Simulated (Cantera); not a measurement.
## Nitride etching: TiN + O2

Input: 1 mol TiN, 0.31 mol O2, equilibrated at 1.00 bar.

These are equilibrium values from Cantera (NASA tables, ideal gas, pure condensed phases), not measurements of a reactor. Candidate condensed phases: Ti, TiN, TiO, TiO2, Ti2O3, Ti3O5, Ti4O7; 12 gas species. Mutual solubility and eutectic melting of coexisting phases are not modelled. TiN: taken at fixed stoichiometry. Condensed phases not in the tables: Magnéli phases beyond Ti4O7. Equilibrium is a limit: real reactors are often held back by kinetics, nucleation or transport.

| T (°C) | x N2 | x TiO | x TiO2 | x NO | x Ti | n TiN(s) | n TiO2(rutile) | n Ti4O7(s) | n Ti3O5(s) | n Ti3O5(l) |
|---|---|---|---|---|---|---|---|---|---|---|
| 450 | 1.00 | <1e-12 | <1e-12 | <1e-12 | <1e-12 | 0.690 | 0.310 | 0 | 0 | 0 |
| 600 | 1.00 | <1e-12 | <1e-12 | <1e-12 | <1e-12 | 0.690 | 0.310 | 0 | 0 | 0 |
| 750 | 1.00 | <1e-12 | <1e-12 | <1e-12 | <1e-12 | 0.690 | 0.310 | 0 | 0 | 0 |
| 900 | 1.00 | <1e-12 | <1e-12 | <1e-12 | <1e-12 | 0.690 | 0.310 | 0 | 0 | 0 |
| 1050 | 1.00 | <1e-12 | <1e-12 | <1e-12 | <1e-12 | 0.646 | 0 | 0.0886 | 0 | 0 |
| 1200 | 1.00 | <1e-12 | <1e-12 | 6.12e-12 | <1e-12 | 0.628 | 0 | 0 | 0.124 | 0 |
| 1350 | 1.00 | 2.40e-11 | 1.84e-11 | 1.03e-10 | <1e-12 | 0.628 | 0 | 0 | 0.124 | 0 |
| 1500 | 1.00 | 1.43e-9 | 6.73e-10 | 1.07e-9 | 2.92e-12 | 0.628 | 0 | 0 | 0.124 | 0 |
| 1650 | 1.00 | 4.43e-8 | 1.37e-8 | 7.66e-9 | 1.91e-10 | 0.628 | 0 | 0 | 0.124 | 0 |
| 1800 | 1.000 | 7.98e-7 | 1.68e-7 | 4.02e-8 | 6.74e-9 | 0.628 | 0 | 0 | 0 | 0.124 |
x: gas mole fraction; n: condensed amount in mol.

From 450 °C to 900 °C the condensed part is TiN(s) + TiO2(rutile). At 1050 °C the condensed part is TiN(s) + Ti4O7(s). From 1200 °C to 1650 °C the condensed part is TiN(s) + Ti3O5(s). At 1800 °C the condensed part is TiN(s) + Ti3O5(l).
